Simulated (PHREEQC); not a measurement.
PHREEQC input (ion-association model, wateq4f.dat):

```
SOLUTION 1
  temp 52
  units mmol/kgw
  pH 7 charge
  Cl 6
  Mg 47
  S(6) 44
END
```

Output (species under 1e-12 mol/kgw left out):

```
Initial solution 1.

-----------------------------Solution composition------------------------------

	Elements           Molality       Moles

	Cl                6.000e-03   6.000e-03
	Mg                4.700e-02   4.700e-02
	S(6)              4.400e-02   4.400e-02

----------------------------Description of solution----------------------------

                                       pH  =   6.404      Charge balance
                                       pe  =   4.000
                        Activity of water  =   0.999
                 Ionic strength (mol/kgw)  =   8.116e-02
                       Mass of water (kg)  =   1.000e+00
                 Total alkalinity (eq/kg)  =  -1.178e-15
                       Temperature (°C)  =  52.00
                  Electrical balance (eq)  =  -2.662e-12
 Percent error, 100*(Cat-|An|)/(Cat+|An|)  =  -0.00
                               Iterations  =  10
                                  Total H  = 1.110124e+02
                                  Total O  = 5.568222e+01

----------------------------Distribution of species----------------------------

                                               Log       Log       Log    mole V
   Species          Molality    Activity  Molality  Activity     Gamma  cm³/mol

   H+              4.769e-07   3.944e-07    -6.322    -6.404    -0.082      0.00
   OH-             1.966e-07   1.510e-07    -6.706    -6.821    -0.115     (0)
   H2O             5.551e+01   9.988e-01     1.744    -0.001     0.000     18.25
Cl            6.000e-03
   Cl-             6.000e-03   4.619e-03    -2.222    -2.335    -0.114     (0)
Mg            4.700e-02
   MgSO4           2.596e-02   2.645e-02    -1.586    -1.578     0.008     (0)
   Mg+2            2.104e-02   8.656e-03    -1.677    -2.063    -0.386     (0)
   MgOH+           9.255e-07   7.444e-07    -6.034    -6.128    -0.095     (0)
S(6)          4.400e-02
   MgSO4           2.596e-02   2.645e-02    -1.586    -1.578     0.008     (0)
   SO4-2           1.804e-02   6.888e-03    -1.744    -2.162    -0.418     (0)
   HSO4-           6.452e-07   5.041e-07    -6.190    -6.297    -0.107     (0)

------------------------------Saturation indices-------------------------------

  Phase               SI** log IAP   log K(325 K,   1 atm)

  Brucite          -4.45     10.74   15.19  Mg(OH)2
  Epsomite         -2.26     -4.23   -1.97  MgSO4:7H2O
  H2(g)           -20.81    -24.07   -3.26  H2
  H2O(g)           -0.87     -0.00    0.87  H2O
  O2(g)           -33.22    -36.26   -3.04  O2

**For a gas, SI = log10(fugacity). Fugacity = pressure * phi / 1 atm.
  For ideal gases, phi = 1.
```

This is a speciation only: nothing precipitates in the calculation. Constants without temperature data keep their 25 °C values here. Rows of some solids may be left out of the saturation table. The pe isn't typed and stays at its default of 4, so the indices of metals, sulfur and redox gases mean little. Solids whose constants lack an enthalpy keep their 25 °C log K in the table.
